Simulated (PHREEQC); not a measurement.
PHREEQC input (ion-association model, phreeqc.dat):

```
SOLUTION 1
  temp 20
  units mmol/kgw
  pH 7 charge
  Br 50
  Cl 1.21
  Ca 0.24
  K 0.73
END
```

Output (species under 1e-08 mol/kgw left out):

```
Initial solution 1.

-----------------------------Solution composition------------------------------

	Elements           Molality       Moles

	Br                5.000e-02   5.000e-02
	Ca                2.400e-04   2.400e-04
	Cl                1.210e-03   1.210e-03
	K                 7.300e-04   7.300e-04

----------------------------Description of solution----------------------------

                                       pH  =   1.370      Charge balance
                                       pe  =   4.000
    Specific Conductance (µS/cm,  20°C)  = 16565
                        Density (g/cm³)  =   1.00107
                               Volume (L)  =   1.00305
                        Activity of water  =   0.998
                 Ionic strength (mol/kgw)  =   5.145e-02
                       Mass of water (kg)  =   1.000e+00
                 Total alkalinity (eq/kg)  =  -5.000e-02
                       Temperature (°C)  =  20.00
                  Electrical balance (eq)  =   1.431e-15
 Percent error, 100*(Cat-|An|)/(Cat+|An|)  =   0.00
                               Iterations  =   8
                                  Total H  = 1.110624e+02
                                  Total O  = 5.550622e+01

----------------------------Distribution of species----------------------------

                                               Log       Log       Log    mole V
   Species          Molality    Activity  Molality  Activity     Gamma  cm³/mol

   H+              5.000e-02   4.268e-02    -1.301    -1.370    -0.069      0.00
   H2O             5.551e+01   9.983e-01     1.744    -0.001     0.000     18.05
Br            5.000e-02
   Br-             5.000e-02   4.029e-02    -1.301    -1.395    -0.094     24.48
Ca            2.400e-04
   Ca+2            2.400e-04   1.133e-04    -3.620    -3.946    -0.326    -17.70
Cl            1.210e-03
   Cl-             1.210e-03   9.847e-04    -2.917    -3.007    -0.089     18.08
K             7.300e-04
   K+              7.300e-04   5.930e-04    -3.137    -3.227    -0.090      8.99

------------------------------Saturation indices-------------------------------

  Phase               SI** log IAP   log K(293 K,   1 atm)

  H2(g)           -10.78    -13.87   -3.09  H2
  H2O(g)           -1.63     -0.00    1.63  H2O
  O2(g)           -63.43    -66.29   -2.85  O2
  Sylvite          -7.11     -6.23    0.87  KCl

**For a gas, SI = log10(fugacity). Fugacity = pressure * phi / 1 atm.
  For ideal gases, phi = 1.
```

Precipitation was switched off in this run. Species that the database lacks are ignored. Rows of some solids may be left out of the saturation table. The pe isn't typed and stays at its default of 4, so the indices of metals, sulfur and redox gases mean little.
